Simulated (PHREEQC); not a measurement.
PHREEQC input (ion-association model, wateq4f.dat):

```
SOLUTION 1
  temp 92
  units mol/kgw
  pH 7 charge
  Na 0.18
END
```

Output (species under 1e-10 mol/kgw left out):

```
Initial solution 1.

-----------------------------Solution composition------------------------------

	Elements           Molality       Moles

	Na                1.800e-01   1.800e-01

----------------------------Description of solution----------------------------

                                       pH  =  11.488      Charge balance
                                       pe  =   4.000
                        Activity of water  =   0.994
                 Ionic strength (mol/kgw)  =   1.800e-01
                       Mass of water (kg)  =   1.000e+00
                 Total alkalinity (eq/kg)  =   1.800e-01
                       Temperature (°C)  =  92.00
                  Electrical balance (eq)  =   3.525e-15
 Percent error, 100*(Cat-|An|)/(Cat+|An|)  =   0.00
                               Iterations  =   8
                                  Total H  = 1.111924e+02
                                  Total O  = 5.568622e+01

----------------------------Distribution of species----------------------------

                                               Log       Log       Log    mole V
   Species          Molality    Activity  Molality  Activity     Gamma  cm³/mol

   OH-             1.800e-01   1.229e-01    -0.745    -0.910    -0.166     (0)
   H2O             5.551e+01   9.939e-01     1.744    -0.003     0.000     18.69
Na            1.800e-01
   Na+             1.800e-01   1.290e-01    -0.745    -0.889    -0.145     (0)
O(0)          1.902e-06
   O2              9.510e-07   9.913e-07    -6.022    -6.004     0.018     (0)

------------------------------Saturation indices-------------------------------

  Phase               SI** log IAP   log K(365 K,   1 atm)

  H2(g)           -30.98    -34.36   -3.39  H2
  H2O(g)           -0.10     -0.00    0.09  H2O
  O2(g)            -2.89     -6.00   -3.11  O2

**For a gas, SI = log10(fugacity). Fugacity = pressure * phi / 1 atm.
  For ideal gases, phi = 1.
```

Precipitation was switched off in this run. Constants without temperature data keep their 25 °C values here. Rows of some solids may be left out of the saturation table. The pe isn't typed and stays at its default of 4, so the indices of metals, sulfur and redox gases mean little. Solids whose constants lack an enthalpy keep their 25 °C log K in the table.
